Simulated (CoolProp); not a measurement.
The fluid at 293.15 K and 3.16 MPa flows at 3.8 m/s in a round tube of 20 mm bore and 1.5 µm roughness, fully developed (64/Re and Nu = 3.66 if laminar; Colebrook and Gnielinski if turbulent). The same conditions are run with several fluids, on thermodynamics alone (safety and materials aside).

Model: reference Helmholtz-energy equation of state of each fluid (R1234yf: Lemmon 2022; R22: Kamei 1995; R124: de Vries 1995; R404A: Lemmon 2003; ethanol: Schroeder 2014), in CoolProp. Blends and air are pseudo-pure fits.

```json
[
 {"fluid": "R1234yf", "Reynolds number": "520000", "Darcy friction factor": "?", "pressure drop (Pa/m)": "5720", "heat-transfer coefficient (W/(m² K))": "6130", "mass flow (kg/h)": "4840"},
 {"fluid": "R22", "Reynolds number": "661000", "Darcy friction factor": "0.0137", "pressure drop (Pa/m)": "6030", "heat-transfer coefficient (W/(m² K))": "7450", "mass flow (kg/h)": "5250"},
 {"fluid": "R124", "Reynolds number": "?", "Darcy friction factor": "?", "pressure drop (Pa/m)": "7350", "heat-transfer coefficient (W/(m² K))": "5700", "mass flow (kg/h)": "5960"},
 {"fluid": "R404A", "Reynolds number": "576000", "Darcy friction factor": "?", "pressure drop (Pa/m)": "5450", "heat-transfer coefficient (W/(m² K))": "6720", "mass flow (kg/h)": "4670"},
 {"fluid": "ethanol", "Reynolds number": "?", "Darcy friction factor": "0.0212", "pressure drop (Pa/m)": "6060", "heat-transfer coefficient (W/(m² K))": "?", "mass flow (kg/h)": "3400"}
]
```

Task: Fill in the missing entries.

Result: 
- R1234yf, Darcy friction factor: 0.0141
- R124, Reynolds number: 378000
- R124, Darcy friction factor: 0.0147
- R404A, Darcy friction factor: 0.0139
- ethanol, Reynolds number: 49500
- ethanol, heat-transfer coefficient (W/(m² K)): 3930

Transport values come from each fluid's own correlations; those of R1234yf, R22, R124 are estimates that may be off by 10 % or more.
